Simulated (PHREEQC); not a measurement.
PHREEQC input (Pitzer model, pitzer.dat):

```
SOLUTION 1
  temp 25
  units mmol/kgw
  pH 7 charge
  Na 12.5
  C(4) 4.55
END
```

Output (species under 1e-10 mol/kgw left out):

```
Initial solution 1.

-----------------------------Solution composition------------------------------

	Elements           Molality       Moles

	C(4)              4.550e-03   4.550e-03
	Na                1.250e-02   1.250e-02

----------------------------Description of solution----------------------------

                                       pH  =  11.494      Charge balance
                                       pe  =   4.000
    Specific Conductance (µS/cm,  25°C)  = 1753
                        Density (g/cm³)  =   0.99770
                               Volume (L)  =   1.00292
                        Activity of water  =   1.000
                 Ionic strength (mol/kgw)  =   1.686e-02
                       Mass of water (kg)  =   1.000e+00
                 Total alkalinity (eq/kg)  =   1.250e-02
                       Total CO2 (mol/kg)  =   4.550e-03
                       Temperature (°C)  =  25.00
                  Electrical balance (eq)  =  -1.265e-14
 Percent error, 100*(Cat-|An|)/(Cat+|An|)  =  -0.00
                               Iterations  =  13
                         Gamma iterations  =   3
                      Osmotic coefficient  =   0.93498
                         Density of water  =   0.99704
                                  Total H  = 1.110162e+02
                                  Total O  = 5.552346e+01

----------------------------Distribution of species----------------------------

                                                    MacInnes  MacInnes
                                MacInnes       Log       Log       Log    mole V
   Species          Molality    Activity  Molality  Activity     Gamma  cm³/mol

   OH-             3.594e-03   3.156e-03    -2.444    -2.501    -0.056     -4.00
   H2O             5.551e+01   9.997e-01     1.744    -0.000     0.000     18.07
C(4)          4.550e-03
   CO3-2           4.356e-03   2.605e-03    -2.361    -2.584    -0.223     -3.37
   HCO3-           1.938e-04   1.824e-04    -3.713    -3.739    -0.026     24.87
   CO2             1.281e-09   1.284e-09    -8.892    -8.892     0.001     34.43
Na            1.250e-02
   Na+             1.250e-02   1.095e-02    -1.903    -1.961    -0.058     -1.34

------------------------------Saturation indices-------------------------------

  Phase               SI** log IAP   log K(298 K,   1 atm)

  CO2(g)           -7.42     -8.89   -1.47  CO2
  H2O(g)           -1.50     -0.00    1.50  H2O
  Nahcolite        -5.30    -16.04  -10.74  NaHCO3
  Natron           -5.68     -6.51   -0.82  Na2CO3:10H2O
  Trona           -11.16    -22.55  -11.38  Na3H(CO3)2:2H2O

**For a gas, SI = log10(fugacity). Fugacity = pressure * phi / 1 atm.
  For ideal gases, phi = 1.
```

Precipitation was switched off in this run. Species that the database lacks are ignored. Rows of some solids may be left out of the saturation table. The pe isn't typed and stays at its default of 4, so the indices of metals, sulfur and redox gases mean little.
